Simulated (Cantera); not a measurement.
A freely propagating, adiabatic, planar premixed flame of CH₄ : O₂ : N₂ = 1 : 2 : 7.52 (molar parts), unburnt at 375 K and 1730 Torr; mixture-averaged transport, grid criteria slope 0.08 and curve 0.16, no radiation.

Model: GRI-Mech 3.0 (53 species, 325 reactions), integrated in Cantera. Burning velocities carry a grid error of a few per cent, more on coarse grids.

Question: What does this change do: 0.64 parts CO2 added?

Answer: 
| quantity | before | after |
|---|---|---|
| laminar burning velocity | 40.7 cm/s | 25.8 cm/s |
| thermal thickness | 0.225 mm | 0.312 mm |
| peak x(CH₂CO) | 0.000141 | 0.000131 |
| peak x(CO) | 0.0429 | 0.0397 |
| peak x(CH₃) | 0.00186 | 0.00125 |
| peak x(H₂O₂) | 3.70e-5 | 3.48e-5 |
